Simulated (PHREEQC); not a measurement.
PHREEQC input (ion-association model, phreeqc.dat):

```
SOLUTION 1
  temp 25
  units mol/kgw
  pH 7 charge
  S(-2) 0.0013
  Na 0.0026
END
```

Output (species under 1e-12 mol/kgw left out):

```
Initial solution 1.

-----------------------------Solution composition------------------------------

	Elements           Molality       Moles

	Na                2.600e-03   2.600e-03
	S(-2)             1.300e-03   1.300e-03

----------------------------Description of solution----------------------------

                                       pH  =  11.077      Charge balance
                                       pe  =   4.000
    Specific Conductance (µS/cm,  25°C)  = 450
                        Density (g/cm³)  =   0.99715
                               Volume (L)  =   1.00298
                        Activity of water  =   1.000
                 Ionic strength (mol/kgw)  =   2.622e-03
                       Mass of water (kg)  =   1.000e+00
                 Total alkalinity (eq/kg)  =   2.600e-03
                       Temperature (°C)  =  25.00
                  Electrical balance (eq)  =  -3.808e-18
 Percent error, 100*(Cat-|An|)/(Cat+|An|)  =  -0.00
                               Iterations  =   9
                                  Total H  = 1.110150e+02
                                  Total O  = 5.550750e+01

----------------------------Distribution of species----------------------------

                                               Log       Log       Log    mole V
   Species          Molality    Activity  Molality  Activity     Gamma  cm³/mol

   OH-             1.278e-03   1.208e-03    -2.893    -2.918    -0.025     -4.09
   H+              8.829e-12   8.380e-12   -11.054   -11.077    -0.023      0.00
   H2O             5.551e+01   9.999e-01     1.744    -0.000     0.000     18.07
Na            2.600e-03
   Na+             2.600e-03   2.459e-03    -2.585    -2.609    -0.024     -1.45
S(-2)         1.300e-03
   HS-             1.278e-03   1.208e-03    -2.893    -2.918    -0.025     20.62
   S-2             2.173e-05   1.741e-05    -4.663    -4.759    -0.096     (0)
   H2S             8.842e-08   8.848e-08    -7.053    -7.053     0.000     37.16

------------------------------Saturation indices-------------------------------

  Phase               SI** log IAP   log K(298 K,   1 atm)

  H2(g)           -30.20    -33.30   -3.10  H2
  H2O(g)           -1.50     -0.00    1.50  H2O
  H2S(g)           -6.00    -13.99   -7.99  H2S
  O2(g)           -22.88    -25.77   -2.89  O2
  Sulfur           18.22     23.10    4.88  S

**For a gas, SI = log10(fugacity). Fugacity = pressure * phi / 1 atm.
  For ideal gases, phi = 1.
```

No solid was allowed to form. Species that the database lacks are ignored. Rows of some solids may be left out of the saturation table. The pe isn't typed and stays at its default of 4, so the indices of metals, sulfur and redox gases mean little.
